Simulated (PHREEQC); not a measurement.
0.089 g of hydrous ferric oxide (600 m²/g; 0.2 weak and 0.005 strong sites per Fe, Dzombak-Morel constants, diffuse double layer) in 1 kg of water with 0.1 mol/kgw of an inert sodium salt and 7.3e-05 mol/kgw NiCl2 and 1.9e-06 mol/kgw CdCl2, at 25 °C; the pH is set by adding NaOH or the inert anion's acid. O2 is buffered at 0.21 atm. No CO2 enters from the air. Precipitation was switched off in this run.

All values are PHREEQC results (ion-association model, wateq4f.dat), not measurements.

| pH | Ni sorbed (%) | Cd sorbed (%) | surface charge σ (C/m²) | surface potential ψ (mV) |
|---|---|---|---|---|
| 4 | 0.0 | 0.0 | 0.321 | 147 |
| 4.5 | 0.0 | 0.0 | 0.273 | 138 |
| 5 | 0.1 | 0.2 | 0.215 | 126 |
| 6 | 3.8 | 4.4 | 0.113 | 94 |
| 6.5 | 8.4 | 8.3 | 0.077 | 76 |
| 7 | 20.5 | 14.6 | 0.051 | 58 |
| 7.5 | 48.1 | 31.9 | 0.038 | 46 |
| 8.5 | 92.4 | 84.6 | 0.016 | 22 |
| 9 | 98.3 | 96.5 | 0.002 | 3 |
| 9.5 | 99.6 | 99.3 | -0.014 | -19 |
| 10 | 99.7 | 99.8 | -0.032 | -40 |
| 11 | 97.9 | 99.9 | -0.074 | -74 |
| 11.5 | 89.4 | 99.7 | -0.107 | -90 |
| 12 | 65.8 | 99.6 | -0.173 | -112 |

Along this series the solution becomes supersaturated in solids that the run did not let form, among them Ni(OH)2.
